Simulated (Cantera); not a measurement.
An adiabatic, constant-pressure homogeneous reactor starts with C₂H₄ : O₂ : N₂ = 1 : 1.88 : 7.05 (molar parts), at 1300 K and 0.612 atm. Integrator tolerance rtol = 1e-08.

Cantera simulation using GRI-Mech 3.0 (53 species, 325 reactions); the numbers are that mechanism's predictions, not measurements. GRI-Mech 3.0 was tuned for natural gas; its chemistry of ethylene as a main component is partial and can be far from experiment.

Task: What does this change do: 0.23 parts H2O added?

Result: 
| quantity | before | after |
|---|---|---|
| time of steepest temperature rise | 0.150 ms | 0.144 ms |
| temperature at 4.00 s | 2728 K | 2701 K |
| equilibrium temperature | 2728 K | 2701 K |
| x(C₂H₄) at 4.00 s | <1e-12 (gas-phase equilibrium <1e-12) | <1e-12 (gas-phase equilibrium <1e-12) |
| x(O₂) at 4.00 s | 0.00134 (gas-phase equilibrium 0.00134) | 0.00131 (gas-phase equilibrium 0.00131) |
| x(CH₂O) at 4.00 s | 2.09e-9 (gas-phase equilibrium 2.09e-9) | 2.08e-9 (gas-phase equilibrium 2.08e-9) |
| x(HCO) at 4.00 s | 1.79e-7 (gas-phase equilibrium 1.79e-7) | 1.64e-7 (gas-phase equilibrium 1.64e-7) |
| x(H) at 4.00 s | 0.0196 (gas-phase equilibrium 0.0196) | 0.0181 (gas-phase equilibrium 0.0181) |
| x(C₂H₆) at 4.00 s | <1e-12 (gas-phase equilibrium <1e-12) | <1e-12 (gas-phase equilibrium <1e-12) |
